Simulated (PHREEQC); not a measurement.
Part of a PHREEQC output (ion-association model, phreeqc.dat) (species under 1e-09 mol/kgw left out):

```
Initial solution 1.

-----------------------------Solution composition------------------------------

	Elements           Molality       Moles

	C(4)              2.648e-04   2.648e-04  Equilibrium with CO2(g)
	Cl                7.700e-05   7.700e-05
	F                 2.163e-02   2.163e-02
	K                 6.300e-04   6.300e-04
	Si                3.200e-05   3.200e-05

----------------------------Description of solution----------------------------

                                       pH  =   2.521      Charge balance
                                       pe  =   4.000
    Specific Conductance (µS/cm,  35°C)  = 1610
                        Density (g/cm³)  =   0.99426
                               Volume (L)  =   1.00625
                        Activity of water  =   1.000
                 Ionic strength (mol/kgw)  =   3.873e-03
                       Mass of water (kg)  =   1.000e+00
                 Total alkalinity (eq/kg)  =  -2.108e-02
                       Total CO2 (mol/kg)  =   2.648e-04
                       Temperature (°C)  =  35.00
                  Electrical balance (eq)  =  -1.543e-15
 Percent error, 100*(Cat-|An|)/(Cat+|An|)  =  -0.00
                               Iterations  =  22
                                  Total H  = 1.110334e+02
                                  Total O  = 5.550675e+01

----------------------------Distribution of species----------------------------

                                               Log       Log       Log    mole V
   Species          Molality    Activity  Molality  Activity     Gamma  cm³/mol

   H+              3.211e-03   3.016e-03    -2.493    -2.521    -0.027      0.00
   H2O             5.551e+01   9.996e-01     1.744    -0.000     0.000     18.12
C(4)          2.648e-04
   CO2             2.647e-04   2.650e-04    -3.577    -3.577     0.000     34.92
   HCO3-           4.597e-08   4.300e-08    -7.337    -7.367    -0.029     25.30
   (CO2)2          1.758e-09   1.760e-09    -8.755    -8.755     0.000     69.83
Cl            7.700e-05
   Cl-             7.700e-05   7.186e-05    -4.114    -4.144    -0.030     18.29
F             2.163e-02
   HF              1.749e-02   1.751e-02    -1.757    -1.757     0.000     12.90
   F-              3.453e-03   3.221e-03    -2.462    -2.492    -0.030     -1.26
   HF2-            2.474e-04   2.310e-04    -3.607    -3.636    -0.030     22.44
   SiF6-2          3.200e-05   2.443e-05    -4.495    -4.612    -0.117     43.12
K             6.300e-04
   K+              6.300e-04   5.878e-04    -3.201    -3.231    -0.030      9.31
Si            3.200e-05
   SiF6-2          3.200e-05   2.443e-05    -4.495    -4.612    -0.117     43.12

------------------------------Saturation indices-------------------------------

  Phase               SI** log IAP   log K(308 K,   1 atm)

  Chalcedony       -5.93     -9.37   -3.44  SiO2
  CO2(g)           -2.00     -3.58   -1.58  CO2	 Pressure   0.0 atm, phi 1.000
  H2(g)           -13.11    -16.23   -3.12  H2
  H2O(g)           -1.26     -0.00    1.26  H2O
  O2(g)           -53.83    -56.79   -2.96  O2
  Quartz           -5.53     -9.37   -3.84  SiO2
  SiO2(a)          -6.74     -9.37   -2.63  SiO2
  Sylvite          -8.32     -7.37    0.95  KCl

**For a gas, SI = log10(fugacity). Fugacity = pressure * phi / 1 atm.
  For ideal gases, phi = 1.
```

**Question.** What share of the F does its main species hold, and what mean charge does dissolved F carry?

**Answer.** HF holds 81 % of the F; over all its species the charge per F is -0.17.

No solid was allowed to form. Species that the database lacks are ignored. SiF6-2 is the database's only silicon fluoride. Rows of some solids may be left out of the saturation table. The pe isn't typed and stays at its default of 4, so the indices of metals, sulfur and redox gases mean little. The printed conductance leaves out ions that have no diffusion coefficient in the database. Solids whose constants lack an enthalpy keep their 25 °C log K in the table.
